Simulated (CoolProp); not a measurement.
1-butene at 488.58 K and 9.62 MPa is throttled through a valve to 4.59 MPa with no heat exchange. Each further row changes one setting.

Computed with CoolProp (reference Helmholtz-energy equation of state, Lemmon 2005). It is a short technical equation, of lower accuracy than the large ones.

| case | temperature change (K) | final phase | final density (kg/m³) |
|---|---|---|---|
| as stated | -35.2 | supercritical | 114 |
| outlet pressure 1.38 MPa | -70.3 | gas | 25.7 |
| outlet pressure 5.97 MPa | -21.7 | supercritical | 162 |
